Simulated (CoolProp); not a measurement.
The fluid at 298.15 K and 2.43 MPa (liquid) is heated at constant pressure to 338.5 K. The same conditions are run with several fluids, on thermodynamics alone (safety and materials aside).

The numbers come from the reference Helmholtz-energy equation of state of each fluid (R22: Kamei 1995; R113: Marx 1992; 1-butene: Lemmon 2005; toluene: Lemmon 2006; R507A: Lemmon 2003) in CoolProp. Blends and air are pseudo-pure fits.

Problem. Rank R22, R113, 1-butene, toluene, R507A by heat (kJ/kg), highest first.

Solution. R22 (194), R507A (163), 1-butene (97.0), toluene (71.2), R113 (37.7)

```json
[
 {"fluid": "R22", "final phase": "gas", "final density (kg/m³)": "106"},
 {"fluid": "R113", "final phase": "liquid", "final density (kg/m³)": "1470"},
 {"fluid": "1-butene", "final phase": "liquid", "final density (kg/m³)": "538"},
 {"fluid": "toluene", "final phase": "liquid", "final density (kg/m³)": "826"},
 {"fluid": "R507A", "final phase": "gas", "final density (kg/m³)": "125"}
]
```
